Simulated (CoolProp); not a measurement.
A simple Rankine cycle with CF3OCH3 (HFE-143m): condensing at 297.15 K, boiler at 2.13 MPa, turbine inlet 353.2 K, turbine efficiency 0.7, pump efficiency 0.6, no recuperator. Each further row changes one setting.

Values from CoolProp's reference Helmholtz-energy equation of state, Akasaka 2012.

| case | thermal efficiency (%) | net work (kJ/kg) | heat in (kJ/kg) | turbine exit temperature (K) | volume ratio over the turbine |
|---|---|---|---|---|---|
| as stated | … | … | 204 | 304.9 | 4.51 |
| turbine inlet 373.2 K | 8.4 | … | 234 | 330.1 | 4.18 |
| condensing temperature 289.15 K | … | 20.0 | 215 | 298.5 | 5.78 |
| boiler pressure 1.49 MPa | … | 14.5 | 221 | 323.0 | 2.82 |
| turbine efficiency 0.6 | 6.8 | 13.9 | 204 | … | … |

Question: What belongs in the gaps?

Answer: 
- as stated, thermal efficiency (%): 8.1
- as stated, net work (kJ/kg): 16.6
- turbine inlet 373.2 K, net work (kJ/kg): 19.7
- condensing temperature 289.15 K, thermal efficiency (%): 9.3
- boiler pressure 1.49 MPa, thermal efficiency (%): 6.6
- turbine efficiency 0.6, turbine exit temperature (K): 307.4
- turbine efficiency 0.6, volume ratio over the turbine: 4.57
